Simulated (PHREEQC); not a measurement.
Part of a PHREEQC output (ion-association model, wateq4f.dat) (species under 1e-09 mol/kgw left out):

```
Initial solution 1.

-----------------------------Solution composition------------------------------

	Elements           Molality       Moles

	Cl                9.600e-02   9.600e-02
	Fe(2)             5.500e-03   5.500e-03
	Na                5.600e-04   5.600e-04
	S(6)              5.780e-03   5.780e-03
	Zn                4.800e-02   4.800e-02

----------------------------Description of solution----------------------------

                                       pH  =   5.198      Charge balance
                                       pe  =   4.000
                        Activity of water  =   0.997
                 Ionic strength (mol/kgw)  =   1.459e-01
                       Mass of water (kg)  =   1.000e+00
                 Total alkalinity (eq/kg)  =   1.499e-13
                       Temperature (°C)  =  25.00
                  Electrical balance (eq)  =   9.197e-12
 Percent error, 100*(Cat-|An|)/(Cat+|An|)  =   0.00
                               Iterations  =   6
                                  Total H  = 1.110125e+02
                                  Total O  = 5.552935e+01

----------------------------Distribution of species----------------------------

                                               Log       Log       Log    mole V
   Species          Molality    Activity  Molality  Activity     Gamma  cm³/mol

   H+              7.826e-06   6.340e-06    -5.106    -5.198    -0.091      0.00
   OH-             2.151e-09   1.575e-09    -8.667    -8.803    -0.135     (0)
   H2O             5.551e+01   9.975e-01     1.744    -0.001     0.000     18.07
Cl            9.600e-02
   Cl-             9.171e-02   6.749e-02    -1.038    -1.171    -0.133     (0)
   ZnCl+           3.631e-03   2.693e-03    -2.440    -2.570    -0.130     (0)
   FeCl+           2.213e-04   1.679e-04    -3.655    -3.775    -0.120     (0)
   ZnCl2           1.840e-04   1.903e-04    -3.735    -3.720     0.015     (0)
   ZnCl3-          1.943e-05   1.441e-05    -4.712    -4.841    -0.130     (0)
   ZnOHCl          5.041e-06   5.213e-06    -5.297    -5.283     0.015     (0)
   ZnCl4-2         1.468e-06   4.875e-07    -5.833    -6.312    -0.479     (0)
Fe(2)         5.500e-03
   Fe+2            5.018e-03   1.803e-03    -2.299    -2.744    -0.445     (0)
   FeSO4           2.608e-04   2.698e-04    -3.584    -3.569     0.015     (0)
   FeCl+           2.213e-04   1.679e-04    -3.655    -3.775    -0.120     (0)
   FeOH+           1.182e-07   8.970e-08    -6.928    -7.047    -0.120     (0)
   FeHSO4+         1.477e-08   1.124e-08    -7.831    -7.949    -0.119     (0)
Na            5.600e-04
   Na+             5.577e-04   4.242e-04    -3.254    -3.372    -0.119     (0)
   NaSO4-          2.338e-06   1.789e-06    -5.631    -5.747    -0.116     (0)
S(6)          5.780e-03
   ZnSO4           2.828e-03   2.925e-03    -2.549    -2.534     0.015     (0)
   SO4-2           2.569e-03   8.415e-04    -2.590    -3.075    -0.485     (0)
   FeSO4           2.608e-04   2.698e-04    -3.584    -3.569     0.015     (0)
   Zn(SO4)2-2      5.966e-05   2.000e-05    -4.224    -4.699    -0.475     (0)
   NaSO4-          2.338e-06   1.789e-06    -5.631    -5.747    -0.116     (0)
   HSO4-           6.908e-07   5.186e-07    -6.161    -6.285    -0.125     (0)
   FeHSO4+         1.477e-08   1.124e-08    -7.831    -7.949    -0.119     (0)
Zn            4.800e-02
   Zn+2            4.127e-02   1.483e-02    -1.384    -1.829    -0.445     (0)
   ZnCl+           3.631e-03   2.693e-03    -2.440    -2.570    -0.130     (0)
   ZnSO4           2.828e-03   2.925e-03    -2.549    -2.534     0.015     (0)
   ZnCl2           1.840e-04   1.903e-04    -3.735    -3.720     0.015     (0)
   Zn(SO4)2-2      5.966e-05   2.000e-05    -4.224    -4.699    -0.475     (0)
   ZnCl3-          1.943e-05   1.441e-05    -4.712    -4.841    -0.130     (0)
   ZnOHCl          5.041e-06   5.213e-06    -5.297    -5.283     0.015     (0)
   ZnOH+           3.361e-06   2.558e-06    -5.473    -5.592    -0.119     (0)
   ZnCl4-2         1.468e-06   4.875e-07    -5.833    -6.312    -0.479     (0)
   Zn(OH)2         4.468e-09   4.621e-09    -8.350    -8.335     0.015     (0)

------------------------------Saturation indices-------------------------------

  Phase               SI** log IAP   log K(298 K,   1 atm)

  Bianchite        -3.15     -4.91   -1.76  ZnSO4:6H2O
  Goslarite        -2.95     -4.91   -1.96  ZnSO4:7H2O
  H2(g)           -18.40    -21.55   -3.15  H2
  H2O(g)           -1.51     -0.00    1.51  H2O
  Halite           -6.13     -4.54    1.58  NaCl
  Melanterite      -3.62     -5.83   -2.21  FeSO4:7H2O
  Mirabilite       -8.72     -9.83   -1.11  Na2SO4:10H2O
  O2(g)           -46.40    -49.29   -2.89  O2
  Thenardite       -9.64     -9.82   -0.18  Na2SO4
  Zincite(c)       -2.57      8.57   11.14  ZnO
  Zincosite        -7.91     -4.90    3.01  ZnSO4
  Zn(OH)2-a        -3.89      8.56   12.45  Zn(OH)2
  Zn(OH)2-b        -3.19      8.56   11.75  Zn(OH)2
  Zn(OH)2-c        -3.64      8.56   12.20  Zn(OH)2
  Zn(OH)2-e        -2.94      8.56   11.50  Zn(OH)2
  Zn(OH)2-g        -3.15      8.56   11.71  Zn(OH)2
  Zn2(OH)2SO4      -3.84      3.66    7.50  Zn2(OH)2SO4
  Zn2(OH)3Cl       -4.44     10.76   15.20  Zn2(OH)3Cl
  Zn3O(SO4)2      -20.26     -1.24   19.02  ZnO:2ZnSO4
  Zn4(OH)6SO4      -7.61     20.79   28.40  Zn4(OH)6SO4
  Zn5(OH)8Cl2      -8.41     30.09   38.50  Zn5(OH)8Cl2
  ZnCl2           -11.20     -4.17    7.03  ZnCl2
  ZnMetal         -35.59     -9.83   25.76  Zn
  ZnO(a)           -2.74      8.57   11.31  ZnO
  ZnSO4:H2O        -4.34     -4.91   -0.57  ZnSO4:H2O

**For a gas, SI = log10(fugacity). Fugacity = pressure * phi / 1 atm.
  For ideal gases, phi = 1.
```

Q: What share of the Fe does its main species hold, and what mean charge does dissolved Fe carry?

A: Fe+2 holds 91 % of the Fe; over all its species the charge per Fe is 1.86.

Precipitation was switched off in this run. Rows of some solids may be left out of the saturation table. The pe isn't typed and stays at its default of 4, so the indices of metals, sulfur and redox gases mean little.
